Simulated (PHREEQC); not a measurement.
Part of a PHREEQC output (ion-association model, wateq4f.dat) (species under 1e-09 mol/kgw left out):

```
Initial solution 1.

-----------------------------Solution composition------------------------------

	Elements           Molality       Moles

	C(4)              2.800e-04   2.800e-04
	K                 5.600e-04   5.600e-04
	N(-3)             5.300e-03   5.300e-03
	Si                2.600e-04   2.600e-04

----------------------------Description of solution----------------------------

                                       pH  =  10.407      Charge balance
                                       pe  =   4.000
                        Activity of water  =   1.000
                 Ionic strength (mol/kgw)  =   1.073e-03
                       Mass of water (kg)  =   1.000e+00
                 Total alkalinity (eq/kg)  =   5.860e-03
                       Total CO2 (mol/kg)  =   2.800e-04
                       Temperature (°C)  =  25.00
                  Electrical balance (eq)  =   7.178e-13
 Percent error, 100*(Cat-|An|)/(Cat+|An|)  =   0.00
                               Iterations  =   7
                                  Total H  = 1.110299e+02
                                  Total O  = 5.550836e+01

----------------------------Distribution of species----------------------------

                                               Log       Log       Log    mole V
   Species          Molality    Activity  Molality  Activity     Gamma  cm³/mol

   OH-             2.652e-04   2.556e-04    -3.576    -3.593    -0.016     (0)
   H2O             5.551e+01   9.999e-01     1.744    -0.000     0.000     18.07
C(4)          2.800e-04
   CO3-2           1.601e-04   1.384e-04    -3.796    -3.859    -0.063     (0)
   HCO3-           1.199e-04   1.156e-04    -3.921    -3.937    -0.016     (0)
   CO2             1.018e-08   1.018e-08    -7.992    -7.992     0.000     (0)
K             5.600e-04
   K+              5.600e-04   5.396e-04    -3.252    -3.268    -0.016     (0)
N(-3)         5.300e-03
   NH3             4.947e-03   4.947e-03    -2.306    -2.306     0.000     (0)
   NH4+            3.528e-04   3.400e-04    -3.452    -3.468    -0.016     (0)
Si            2.600e-04
   H3SiO4-         2.067e-04   1.992e-04    -3.685    -3.701    -0.016     (0)
   H4SiO4          5.290e-05   5.292e-05    -4.277    -4.276     0.000     (0)
   H2SiO4-2        4.001e-07   3.460e-07    -6.398    -6.461    -0.063     (0)

------------------------------Saturation indices-------------------------------

  Phase               SI** log IAP   log K(298 K,   1 atm)

  Chalcedony       -0.72     -4.28   -3.55  SiO2
  CO2(g)           -6.52     -7.99   -1.47  CO2
  Cristobalite     -0.69     -4.28   -3.59  SiO2
  H2(g)           -28.81    -31.96   -3.15  H2
  H2O(g)           -1.51     -0.00    1.51  H2O
  NH3(g)           -4.08     -2.31    1.77  NH3
  O2(g)           -25.56    -28.45   -2.89  O2
  Quartz           -0.30     -4.28   -3.98  SiO2
  Silicagel        -1.26     -4.28   -3.02  SiO2
  SiO2(a)          -1.56     -4.28   -2.71  SiO2

**For a gas, SI = log10(fugacity). Fugacity = pressure * phi / 1 atm.
  For ideal gases, phi = 1.
```

Task: What share of the C does its main species hold, and what mean charge does dissolved C carry?

Result: CO3-2 holds 57 % of the C; over all its species the charge per C is -1.57.

No solid was allowed to form. Rows of some solids may be left out of the saturation table. The pe isn't typed and stays at its default of 4, so the indices of metals, sulfur and redox gases mean little.
